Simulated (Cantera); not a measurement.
Cantera with NASA thermochemical tables; ideal gases at 1 bar, condensed phases pure. Values are per mole of reaction as written; species without (g) are pure solids or liquids, kept so even where they would boil at 1 bar.

**Question.** Between 648 and 1248 K, where is each reaction favourable under standard conditions?
- Mg(g) + NO2(g) ⇌ NO(g) + MgO

**Answer.** 
- Mg(g) + NO2(g) ⇌ NO(g) + MgO: ΔG° is -595 kJ at 648 K and -512 kJ at 1248 K; it stays negative (K > 1). ΔH° is -680 kJ and ΔS° -135 J/K at 1248 K.
